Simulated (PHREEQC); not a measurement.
Predominance of Fe at 10 °C: total Fe 0.0002 mol/kgw, in an inert sodium salt; pH is set by adding NaOH or an inert acid, and the ionic strength runs from 0.10 to 0.23 mol/kgw over the map. No CO2 enters from the air. The second axis is pe, inside the stability field of water, with full redox equilibrium. Solids allowed: Hematite, Magnetite. Others were left out.  Each point names the form that holds most of the Fe.

The numbers come from PHREEQC with the ion-association model, wateq4f.dat.

Q: Which form predominates at each of these points? (1) pH 13, pe -11.5 (Eh -0.65 V); (2) pH 4, pe 12.5 (Eh 0.70 V); (3) pH 1, pe 2 (Eh 0.11 V); (4) pH 1, pe 3.5 (Eh 0.20 V); (5) pH 10, pe -8.5 (Eh -0.48 V); (6) pH 11, pe 8 (Eh 0.45 V).

A: (1) Magnetite (solid); (2) Hematite (solid); (3) Fe+2; (4) Fe+2; (5) Magnetite (solid); (6) Hematite (solid).

Phases and species missing from the database can't appear, and slow reactions may keep a real system off this map. Away from 25 °C the constants follow the database's enthalpies or fits; those with neither stay at their 25 °C values. Solid Fe(OH)2 and iron metal are not in the database.
